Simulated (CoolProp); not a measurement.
The fluid at 404.39 K and 0.641 MPa expands adiabatically to 0.0603 MPa with isentropic efficiency 1. The same conditions are run with several fluids, on thermodynamics alone (safety and materials aside).

Computed with CoolProp (reference Helmholtz-energy equation of state of each fluid (sulfur hexafluoride: Guder 2009; R141b: Lemmon 2006; ammonia: Gao 2020; isopentane: Lemmon 2006; R13: Platzer 1990)). The equations of Platzer and Polt are older, rougher fits.

Q: Rank sulfur hexafluoride, R141b, ammonia, isopentane, R13 by work (kJ/kg), highest first.

A: ammonia (355), isopentane (97.4), R13 (66.0), R141b (58.3), sulfur hexafluoride (49.2)

| fluid | final temperature (K) | final density (kg/m³) |
|---|---|---|
| sulfur hexafluoride | 337.6 | 3.15 |
| R141b | 326.4 | 2.64 |
| ammonia | 235.0 | 0.535 |
| isopentane | 348.6 | 1.52 |
| R13 | 307.5 | 2.48 |
